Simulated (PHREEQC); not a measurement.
PHREEQC input (ion-association model, phreeqc.dat):

```
SOLUTION 1
  temp 55
  units mol/kgw
  pH 7 charge
  P 0.1414
  N(-3) 0.28
  K 0.0042
END
```

Output (species under 1e-12 mol/kgw left out):

```
Initial solution 1.

-----------------------------Solution composition------------------------------

	Elements           Molality       Moles

	K                 4.200e-03   4.200e-03
	N(-3)             2.800e-01   2.800e-01
	P                 1.414e-01   1.414e-01

----------------------------Description of solution----------------------------

                                       pH  =   7.511      Charge balance
                                       pe  =   4.000
    Specific Conductance (µS/cm,  55°C)  = 37819
                        Density (g/cm³)  =   0.99736
                               Volume (L)  =   1.02148
                        Activity of water  =   0.993
                 Ionic strength (mol/kgw)  =   3.905e-01
                       Mass of water (kg)  =   1.000e+00
                 Total alkalinity (eq/kg)  =   1.428e-01
                       Temperature (°C)  =  55.00
                  Electrical balance (eq)  =   4.987e-13
 Percent error, 100*(Cat-|An|)/(Cat+|An|)  =   0.00
                               Iterations  =   8
                                  Total H  = 1.122724e+02
                                  Total O  = 5.607182e+01

----------------------------Distribution of species----------------------------

                                               Log       Log       Log    mole V
   Species          Molality    Activity  Molality  Activity     Gamma  cm³/mol

   OH-             3.693e-06   2.356e-06    -5.433    -5.628    -0.195     -2.69
   H+              4.041e-08   3.084e-08    -7.394    -7.511    -0.117      0.00
   H2O             5.551e+01   9.928e-01     1.744    -0.003     0.000     18.28
K             4.200e-03
   K+              4.002e-03   2.588e-03    -2.398    -2.587    -0.189     10.19
   KHPO4-          1.976e-04   1.371e-04    -3.704    -3.863    -0.159     37.79
N(-3)         2.800e-01
   NH4+            2.619e-01   1.571e-01    -0.582    -0.804    -0.222     18.72
   NH3             1.806e-02   1.976e-02    -1.743    -1.704     0.039     24.85
P             1.414e-01
   HPO4-2          1.245e-01   2.716e-02    -0.905    -1.566    -0.661      8.05
   H2PO4-          1.669e-02   1.158e-02    -1.777    -1.936    -0.159     33.73
   KHPO4-          1.976e-04   1.371e-04    -3.704    -3.863    -0.159     37.79
   PO4-3           3.105e-05   6.846e-07    -4.508    -6.165    -1.657    -20.58
   H3PO4           6.652e-08   7.278e-08    -7.177    -7.138     0.039     48.54

------------------------------Saturation indices-------------------------------

  Phase               SI** log IAP   log K(328 K,   1 atm)

  H2(g)           -23.15    -26.29   -3.14  H2
  H2O(g)           -0.81     -0.00    0.81  H2O
  NH3(g)           -2.94     -1.70    1.24  NH3
  O2(g)           -27.96    -31.01   -3.05  O2

**For a gas, SI = log10(fugacity). Fugacity = pressure * phi / 1 atm.
  For ideal gases, phi = 1.
```

This is a speciation only: nothing precipitates in the calculation. Species that the database lacks are ignored. At this temperature some constants are extrapolated from 25 °C, and those without enthalpy data are left unchanged. Rows of some solids may be left out of the saturation table. The pe isn't typed and stays at its default of 4, so the indices of metals, sulfur and redox gases mean little. Solids whose constants lack an enthalpy keep their 25 °C log K in the table.
